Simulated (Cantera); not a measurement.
Mixture: C2H4 : O2 : N2 = 1 : 2.31 : 8.68 (molar parts), at 11300 Torr, adiabatic and at constant pressure. Ignition delay is the time to a rise of 400 K.

Computed with Cantera and GRI-Mech 3.0 (53 species, 325 reactions). GRI-Mech 3.0 was tuned for natural gas; its chemistry of ethylene as a main component is partial and can be far from experiment. The pressure lies above the range GRI-Mech 3.0 was tuned for (to about 10 atm).

Q: What does this change do: pressure from 11300 Torr to 760 Torr?

A: 
```csv
quantity,before,after
delay at 1225 K,0.560 ms,0.283 ms
delay at 1275 K,0.181 ms,0.134 ms
delay at 1325 K,64.3 µs,81.9 µs
delay at 1375 K,25.1 µs,56.8 µs
delay at 1425 K,11.0 µs,42.4 µs
delay at 1475 K,5.81 µs,33.1 µs
delay at 1525 K,3.63 µs,26.6 µs
apparent activation energy between 1425 and 1525 K,200 kJ/mol,84 kJ/mol
```
Where the delays flatten at high temperature, the 400 K rule measures the pace of heat release, not the induction time.

Q: What does this change do: pressure from 11300 Torr to 9750 Torr?

A: 
```tsv
quantity	before	after
delay at 1225 K	0.560 ms	0.545 ms
delay at 1275 K	0.181 ms	0.174 ms
delay at 1325 K	64.3 µs	61.7 µs
delay at 1375 K	25.1 µs	24.2 µs
delay at 1425 K	11.0 µs	10.9 µs
delay at 1475 K	5.81 µs	5.97 µs
delay at 1525 K	3.63 µs	3.85 µs
apparent activation energy between 1425 and 1525 K	200 kJ/mol	190 kJ/mol
```
